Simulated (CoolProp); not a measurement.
The fluid at 293.15 K and 6.97 MPa flows at 4.4 m/s in a round tube of 4.6 mm bore and 1.5 µm roughness, fully developed (64/Re and Nu = 3.66 if laminar; Colebrook and Gnielinski if turbulent). The same conditions are run with several fluids, on thermodynamics alone (safety and materials aside).

Computed with CoolProp (reference Helmholtz-energy equation of state of each fluid (R124: de Vries 1995; R404A: Lemmon 2003; n-dodecane: Lemmon 2004; propane: Lemmon 2009; ethanol: Schroeder 2014)). Blends and air are pseudo-pure fits.

Task: Rank R124, R404A, n-dodecane, propane, ethanol by Reynolds number, highest first.

Result: R404A (144000), R124 (95500), propane (91800), ethanol (12900), n-dodecane (9410)

```tsv
fluid	Darcy friction factor	pressure drop (Pa/m)	heat-transfer coefficient (W/(m² K))	mass flow (kg/h)
R124	0.0197	58200	8060	369
R404A	0.0186	43700	9610	293
n-dodecane	0.0319	50600	3620	199
propane	0.0198	21500	8670	136
ethanol	0.0294	49300	5200	209
```

Transport values come from each fluid's own correlations; those of R124 are estimates that may be off by 10 % or more.
